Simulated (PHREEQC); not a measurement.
A solution holds 36 mmol/kgw ZnCl2, 2.8 mmol/kgw Li2SO4 and 1.16 mmol/kgw BaCl2, at 41 °C. Closed to the air; pH follows from the charge balance.

Model: ion-association model, phreeqc.dat, run in PHREEQC.

Task: The ionic strength comes out as 0.105 mol/kgw. What activity coefficients do SO4-2, Li+, H+, Zn+2, ZnOH+ get?

Result: SO4-2 0.36, Li+ 0.79, H+ 0.82, Zn+2 0.36, ZnOH+ 0.77.

No solid was allowed to form. The solution is supersaturated, for example in Barite, so a real one may precipitate; this is no full list. Complexes and solids missing from the database can't appear. Away from 25 °C the constants follow the database's enthalpies or fits; those with neither stay at their 25 °C values.
